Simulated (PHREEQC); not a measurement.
Predominance of Ag at 10 °C: total Ag 2e-05 mol/kgw, in an inert sodium salt; pH is set by adding NaOH or an inert acid, and the ionic strength runs from 0.010 to 0.13 mol/kgw over the map. No CO2 enters from the air. The second axis is pe, inside the stability field of water, with full redox equilibrium. The run lets Ag2O, AgMetal precipitate or redissolve, and no other solid.  Each point names the form that holds most of the Ag.

Model: ion-association model, wateq4f.dat, run in PHREEQC.

Task: Which form predominates at each of these points? (1) pH 6, pe 8 (Eh 0.45 V); (2) pH 2, pe 13 (Eh 0.73 V); (3) pH 4, pe 16 (Eh 0.90 V); (4) pH 9, pe 0 (Eh 0.00 V).

Result: (1) AgMetal (solid); (2) Ag+; (3) Ag+; (4) AgMetal (solid).

Phases and species missing from the database can't appear, and slow reactions may keep a real system off this map. Away from 25 °C the constants follow the database's enthalpies or fits; those with neither stay at their 25 °C values.
